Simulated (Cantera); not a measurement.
## Equilibrium for fluorocarbon and chlorocarbon gases: CCl4 + Si

Input: 1 mol CCl4, a varied amount of Si, at 1002 °C and 10.0 mbar.

Method: chemical equilibrium by Gibbs-energy minimisation in Cantera with the NASA 1993 tables (ideal gas, pure condensed phases). Candidate condensed phases: C, Si, SiC; 24 gas species. The tables' values for SiCl3 are old estimates; treat these amounts as uncertain. Rates play no part.

```csv
n(Si) (mol),x SiCl4,x Cl2,x Cl,x SiCl3,x CCl4,x C2Cl2,n C(graphite)
0.24,0.130,0.782,0.0874,1.04e-6,4.23e-6,3.53e-7,1.000
0.32,0.182,0.733,0.0846,1.50e-6,3.71e-6,3.30e-7,1.000
0.4,0.240,0.679,0.0814,2.05e-6,3.18e-6,3.06e-7,1.000
0.48,0.304,0.619,0.0777,2.71e-6,2.65e-6,2.79e-7,1.000
0.56,0.375,0.552,0.0734,3.55e-6,2.11e-6,2.49e-7,1.000
0.64,0.455,0.477,0.0683,4.63e-6,1.57e-6,2.15e-7,1.000
0.72,0.545,0.393,0.0620,6.12e-6,1.07e-6,1.77e-7,1.000
0.8,0.649,0.297,0.0539,8.37e-6,6.11e-7,1.34e-7,1.000
0.88,0.769,0.188,0.0429,1.25e-5,2.45e-7,8.49e-8,1.000
0.96,0.912,0.0635,0.0249,2.54e-5,2.79e-8,2.86e-8,1.00
```
x: gas mole fraction; n: condensed amount in mol.

From 0.24 mol Si to 0.96 mol Si the condensed part is C(graphite). The main Si-bearing gas is SiCl4 throughout.
